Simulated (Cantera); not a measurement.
Cantera run:

```python
import numpy as np
import cantera as ct

gas_names = """
    H2 NH3 LiCL
""".split()
cond_names = """
    Li(cr) Li(L) NH4CL(a) NH4CL(b)
""".split()


def load(file, names, dense=False):
    # The tables refer to 1 bar. Condensed volumes are neglected.
    table = {s.name: s for s in ct.Species.list_from_file(file)}
    out = []
    for n in names:
        d = dict(table[n].input_data)
        d["thermo"] = dict(d["thermo"], **{"reference-pressure": 1e5})
        if dense:
            d["equation-of-state"] = {"model": "constant-volume", "density": "1e6 g/cm^3"}
        out.append(ct.Species.from_dict(d))
    return out


species = {s.name: s for s in load("nasa_gas.yaml", gas_names) + load("nasa_condensed.yaml", cond_names)}
# Each term lists the table entries of one substance; the one whose range holds T is used.
reactions = {
    '2 Li + 2 NH4Cl = H2(g) + 2 NH3(g) + 2 LiCl(g)':
        [(-2, ['Li(cr)', 'Li(L)']), (-2, ['NH4CL(a)', 'NH4CL(b)']), (1, ['H2']), (2, ['NH3']), (2, ['LiCL'])],
}


def pick(names, T):
    return next(species[n] for n in names if species[n].thermo.min_temp <= T <= species[n].thermo.max_temp)


results = []
for label, terms in reactions.items():
    print(label)
    print("     T/K   dH/kJ  dS/(J/K)   dG/kJ   log10 K")
    for T in [300, 448, 473, 498, 523, 548, 573, 598, 623, 648, 673, 698]:
        used = [(nu, pick(names, T)) for nu, names in terms]
        dH = sum(nu * s.thermo.h(T) for nu, s in used) / 1e6
        dS = sum(nu * s.thermo.s(T) for nu, s in used) / 1e3
        dG = dH - T * dS / 1e3
        logK = -dG * 1e6 / (ct.gas_constant * T * np.log(10))
        results.append((label, T, dH, dS, dG, logK, [s.name for _, s in used]))
        print(f"{T:8g} {dH:8.1f} {dS:8.1f} {dG:8.1f} {logK:8.2f}")
```

Output:

```
2 Li + 2 NH4Cl = H2(g) + 2 NH3(g) + 2 LiCl(g)
     T/K   dH/kJ  dS/(J/K)   dG/kJ   log10 K
     300    145.7    693.5    -62.4    10.86
     448    134.2    662.9   -162.8    18.98
     473    118.5    628.5   -178.8    19.74
     498    117.1    625.7   -194.5    20.40
     523    115.7    622.9   -210.1    20.98
     548    114.2    620.0   -225.6    21.51
     573    112.5    617.1   -241.1    21.98
     598    110.8    614.2   -256.5    22.40
     623    109.1    611.3   -271.8    22.79
     648    107.2    608.4   -287.0    23.14
     673    105.2    605.4   -302.2    23.46
     698    103.1    602.4   -317.3    23.75
```

Source: NASA polynomial tables (part measured, part estimated), evaluated in Cantera. Condensed species are held in their standard states even where they would react or evaporate.
